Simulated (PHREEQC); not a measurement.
0.14 g of hydrous ferric oxide (600 m²/g; 0.2 weak and 0.005 strong sites per Fe, Dzombak-Morel constants, diffuse double layer) in 1 kg of water with 0.005 mol/kgw of an inert sodium salt and 0.00032 mol MgCl2, 2.4e-05 mol ZnSO4 and 1.3e-06 mol NaF, at 25 °C; the pH is set by adding NaOH or the inert anion's acid. Oxygen is held at 0.21 atm. No CO2 enters from the air. Nothing may precipitate in this run.

Computed with PHREEQC (ion-association model, wateq4f.dat).

**Question.** Predict S sorbed (%), Zn sorbed (%) at pH = 5.33, 6, 7.33.

**Answer.** 
| pH | S sorbed (%) | Zn sorbed (%) |
|---|---|---|
| 5.33 | 96.6 | 3.9 |
| 6 | 76.9 | 22.5 |
| 7.33 | 5.1 | 88.3 |

Along this series the solution becomes supersaturated in solids that the run did not let form, among them Brucite, Zn(OH)2-e.
